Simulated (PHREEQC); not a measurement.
PHREEQC input (Pitzer model, pitzer.dat):

```
SOLUTION 1
  temp 25
  units mol/kgw
  pH 7 charge
  Br 0.5
  Mg 0.25
  S(6) 3.7e-05
  K 7.4e-05
END
```

Output (species under 1e-08 mol/kgw left out):

```
Initial solution 1.

-----------------------------Solution composition------------------------------

	Elements           Molality       Moles

	Br                5.000e-01   5.000e-01
	K                 7.400e-05   7.400e-05
	Mg                2.500e-01   2.500e-01
	S(6)              3.700e-05   3.700e-05

----------------------------Description of solution----------------------------

                                       pH  =   6.354      Charge balance
                                       pe  =   4.000
    Specific Conductance (µS/cm,  25°C)  = 36962
                        Density (g/cm³)  =   1.03511
                               Volume (L)  =   1.01056
                        Activity of water  =   0.988
                 Ionic strength (mol/kgw)  =   7.501e-01
                       Mass of water (kg)  =   1.000e+00
                 Total alkalinity (eq/kg)  =   2.734e-16
                       Temperature (°C)  =  25.00
                  Electrical balance (eq)  =  -1.271e-11
 Percent error, 100*(Cat-|An|)/(Cat+|An|)  =  -0.00
                               Iterations  =  11
                         Gamma iterations  =   4
                      Osmotic coefficient  =   0.91546
                         Density of water  =   0.99704
                                  Total H  = 1.110124e+02
                                  Total O  = 5.550637e+01

----------------------------Distribution of species----------------------------

                                                    MacInnes  MacInnes
                                MacInnes       Log       Log       Log    mole V
   Species          Molality    Activity  Molality  Activity     Gamma  cm³/mol

   H+              5.069e-07   4.422e-07    -6.295    -6.354    -0.059      0.00
   OH-             6.146e-08   2.261e-08    -7.211    -7.646    -0.434     -2.50
   H2O             5.551e+01   9.877e-01     1.744    -0.005     0.000     18.07
Br            5.000e-01
   Br-             5.000e-01   3.296e-01    -0.301    -0.482    -0.181     25.36
K             7.400e-05
   K+              7.400e-05   5.087e-05    -4.131    -4.293    -0.163      9.71
Mg            2.500e-01
   Mg+2            2.500e-01   7.738e-02    -0.602    -1.111    -0.509    -20.35
   MgOH+           4.456e-07   2.683e-07    -6.351    -6.571    -0.220     (0)
S(6)          3.700e-05
   SO4-2           3.700e-05   2.240e-06    -4.432    -5.650    -1.218     18.59

------------------------------Saturation indices-------------------------------

  Phase               SI** log IAP   log K(298 K,   1 atm)

  Arcanite        -12.36    -14.24   -1.88  K2SO4
  Brucite          -5.52    -16.40  -10.88  Mg(OH)2
  Epsomite         -4.95     -6.80   -1.85  MgSO4:7H2O
  H2O(g)           -1.51     -0.01    1.50  H2O
  Hexahydrite      -5.23     -6.79   -1.57  MgSO4:6H2O
  Kieserite        -6.50     -6.77   -0.27  MgSO4:H2O
  Leonhardite      -5.90     -6.78   -0.89  MgSO4:4H2O
  Leonite         -17.04    -21.02   -3.98  K2Mg(SO4)2:4H2O
  Misenite       -101.22   -112.02  -10.81  K8H6(SO4)7
  Pentahydrite     -5.50     -6.79   -1.28  MgSO4:5H2O
  Schoenite       -16.70    -21.03   -4.33  K2Mg(SO4)2:6H2O

**For a gas, SI = log10(fugacity). Fugacity = pressure * phi / 1 atm.
  For ideal gases, phi = 1.
```

No solid was allowed to form. Rows of some solids may be left out of the saturation table. The pe isn't typed and stays at its default of 4, so the indices of metals, sulfur and redox gases mean little.
